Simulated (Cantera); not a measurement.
A closed system holds: 1 mol SiH₂Cl₂, a varied amount of NO, held at 0.0133 bar.

Method: chemical equilibrium by Gibbs-energy minimisation in Cantera with the NASA 1993 tables (ideal gas, pure condensed phases). Candidate condensed phases: H₂O, NH₄Cl, Si, SiO₂, Si₂N₂O, Si₃N₄; 47 gas species. Mutual solubility and eutectic melting of coexisting phases are not modelled. The tables' values for SiCl₃ are old estimates. The tables hold silica as quartz up to 1696 K and as liquid above; real silica turns to tridymite and cristobalite and melts near 1996 K. The numbers say what is thermodynamically allowed, not how fast it happens.

Stable condensed phases, one row left out:

```
T in °C \ n(NO) in mol
         0.14 0.31 0.67  1.4  3.1  6.7   14
   1802     A    B    B    C    C    C    C
   1727     A    B    B    C    C    C    C
   1652     A    B    B    C    C    C    C
   1577     A    B    B    C    C    C    C
   1502     A    B    B    C    C    C    C
   1352     D    E    F    F    C    C    C
   1277     D    F    F    F    C    C    C
   1202     G    F    F    F    C    C    C
   1127     G    F    F    F    C    C    C
   1052     G    F    F    F    C    C    C
    977     G    G    F    F    C    C    C
    902     G    G    F    F    C    C    C
```

A: Si; B: gas only; C: SiO₂; D: Si + Si₂N₂O; E: Si₂N₂O; F: SiO₂ + Si₂N₂O; G: Si + SiO₂ + Si₂N₂O.

Problem. Give the row for 1427 °C.

Solution. 0.14: Si + Si₂N₂O; 0.31: Si₂N₂O; 0.67: SiO₂ + Si₂N₂O; 1.4: SiO₂; 3.1: SiO₂; 6.7: SiO₂; 14: SiO₂.
